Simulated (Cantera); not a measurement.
**CCl4 + Si (fluorocarbon and chlorocarbon gases)**

A closed system holds: 1 mol CCl4, 0.58 mol Si, held at 133 Pa.

These are equilibrium values from Cantera (NASA tables, ideal gas, pure condensed phases), not measurements of a reactor. Candidate condensed phases: C, Si, SiC; 24 gas species. The tables' values for SiCl3 are old estimates; treat these amounts as uncertain. Rates play no part.

From 1148 K to 1548 K the condensed part is C(graphite). The main Si-bearing gas is SiCl4 throughout.

```csv
T (K),x Cl,x Cl2,x SiCl4,x SiCl3,x SiCl2,x C2Cl2,n C(graphite)
1148,0.0544,0.548,0.397,6.31e-7,1.11e-11,2.66e-8,1.000
1198,0.0913,0.519,0.390,2.06e-6,9.59e-11,6.41e-8,1.000
1248,0.145,0.476,0.379,6.12e-6,7.14e-10,1.39e-7,1.000
1298,0.216,0.420,0.364,1.69e-5,4.71e-9,2.70e-7,1.000
1348,0.304,0.350,0.346,4.42e-5,2.83e-8,4.69e-7,1.000
1398,0.400,0.273,0.327,0.000111,1.60e-7,7.23e-7,1.000
1448,0.495,0.198,0.307,0.000270,8.71e-7,9.86e-7,1.000
1498,0.576,0.133,0.290,0.000649,4.64e-6,1.20e-6,1.000
1548,0.637,0.0848,0.276,0.00155,2.42e-5,1.33e-6,1.000
```
x: gas mole fraction; n: condensed amount in mol.
